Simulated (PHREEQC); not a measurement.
PHREEQC input (ion-association model, phreeqc.dat):

```
SOLUTION 1
  temp 20
  units mol/kgw
  pH 7 charge
  F 0.011
  K 1.743
  Cl 0.043
END
```

Output (species under 1e-08 mol/kgw left out):

```
Initial solution 1.

-----------------------------Solution composition------------------------------

	Elements           Molality       Moles

	Cl                4.300e-02   4.300e-02
	F                 1.100e-02   1.100e-02
	K                 1.743e+00   1.743e+00

----------------------------Description of solution----------------------------

                                       pH  =  14.153      Charge balance
                                       pe  =   4.000
    Specific Conductance (µS/cm,  20°C)  = 229962
                        Density (g/cm³)  =   1.07915
                               Volume (L)  =   1.01804
                        Activity of water  =   0.941
                 Ionic strength (mol/kgw)  =   1.743e+00
                       Mass of water (kg)  =   1.000e+00
                 Total alkalinity (eq/kg)  =   1.689e+00
                       Temperature (°C)  =  20.00
                  Electrical balance (eq)  =   8.882e-16
 Percent error, 100*(Cat-|An|)/(Cat+|An|)  =   0.00
                               Iterations  =   9
                                  Total H  = 1.127014e+02
                                  Total O  = 5.719522e+01

----------------------------Distribution of species----------------------------

                                               Log       Log       Log    mole V
   Species          Molality    Activity  Molality  Activity     Gamma  cm³/mol

   OH-             1.689e+00   9.163e-01     0.228    -0.038    -0.266     -1.27
   H2O             5.551e+01   9.407e-01     1.744    -0.027     0.000     18.05
Cl            4.300e-02
   Cl-             4.300e-02   2.531e-02    -1.367    -1.597    -0.230     19.03
F             1.100e-02
   F-              1.100e-02   5.968e-03    -1.959    -2.224    -0.266     -0.23
K             1.743e+00
   K+              1.743e+00   1.004e+00     0.241     0.002    -0.239     10.08

------------------------------Saturation indices-------------------------------

  Phase               SI** log IAP   log K(293 K,   1 atm)

  H2(g)           -36.35    -39.43   -3.09  H2
  H2O(g)           -1.66     -0.03    1.63  H2O
  O2(g)           -12.35    -15.21   -2.85  O2
  Sylvite          -2.47     -1.59    0.87  KCl

**For a gas, SI = log10(fugacity). Fugacity = pressure * phi / 1 atm.
  For ideal gases, phi = 1.
```

Precipitation was switched off in this run. Caution: at this ionic strength the ion-association model is outside its range; a Pitzer model would be the better tool where its parameters exist. Rows of some solids may be left out of the saturation table. The pe isn't typed and stays at its default of 4, so the indices of metals, sulfur and redox gases mean little.
